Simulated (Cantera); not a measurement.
Source: NASA polynomial tables (part measured, part estimated), evaluated in Cantera. Values are per mole of reaction as written; species without (g) are pure solids or liquids, kept so even where they would boil at 1 bar.

4 Li + O2(g) = 2 Li2O, with ΔH° = -1197.4 kJ and ΔS° = -245.9 J/K at 300 K.

Question: How far is the shortcut ΔG° ≈ ΔH°(300 K) − T·ΔS°(300 K) from the full temperature-dependent value at 375, 400, 425, 450, 475, 500, 525, 550, 575, 600, 625 K?

Answer: 
```tsv
T (K)	shortcut (kJ)	full (kJ)	difference (kJ)	difference in log10 K	condensed phases
375	-1105.2	-1105.1	-0.2	0.02	Li(s), Li2O(s)
400	-1099.1	-1098.8	-0.3	0.03	Li(s), Li2O(s)
425	-1092.9	-1092.6	-0.4	0.05	Li(s), Li2O(s)
450	-1086.8	-1086.3	-0.5	0.06	Li(s), Li2O(s)
475	-1080.6	-1079.4	-1.2	0.14	Li(l), Li2O(s)
500	-1074.5	-1072.4	-2.1	0.22	Li(l), Li2O(s)
525	-1068.4	-1065.4	-2.9	0.29	Li(l), Li2O(s)
550	-1062.2	-1058.4	-3.8	0.36	Li(l), Li2O(s)
575	-1056.1	-1051.4	-4.7	0.43	Li(l), Li2O(s)
600	-1049.9	-1044.3	-5.6	0.49	Li(l), Li2O(s)
625	-1043.8	-1037.3	-6.5	0.54	Li(l), Li2O(s)
```
The shortcut ignores heat capacities and the phase changes listed.
